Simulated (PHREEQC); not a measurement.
Predominance of As at 25 °C: total As 0.002 mol/kgw, S(6) 0.00041, F 0.0064, in an inert sodium salt; pH is set by adding NaOH or an inert acid, and the ionic strength runs from 0.028 to 0.17 mol/kgw over the map. No CO2 enters from the air. The second axis is pe, inside the stability field of water, with full redox equilibrium; S(-2) is shut off. Solids allowed: Arsenolite, As_native. Others were left out.  Each point names the form that holds most of the As.

Model: ion-association model, wateq4f.dat, run in PHREEQC.

Which form predominates at each of these points? (1) pH 1, pe 14 (Eh 0.83 V); (2) pH 4, pe 6.5 (Eh 0.38 V); (3) pH 10, pe -1 (Eh -0.06 V); (4) pH 2, pe 5 (Eh 0.30 V); (5) pH 6, pe -1 (Eh -0.06 V); (6) pH 13, pe 2 (Eh 0.12 V); (7) pH 7, pe -5.5 (Eh -0.33 V).

(1) H3AsO4 (aq); (2) H2AsO4-; (3) HAsO4-2; (4) H3AsO3 (aq); (5) H3AsO3 (aq); (6) AsO4-3; (7) As_native (solid).

Phases and species missing from the database can't appear, and slow reactions may keep a real system off this map.
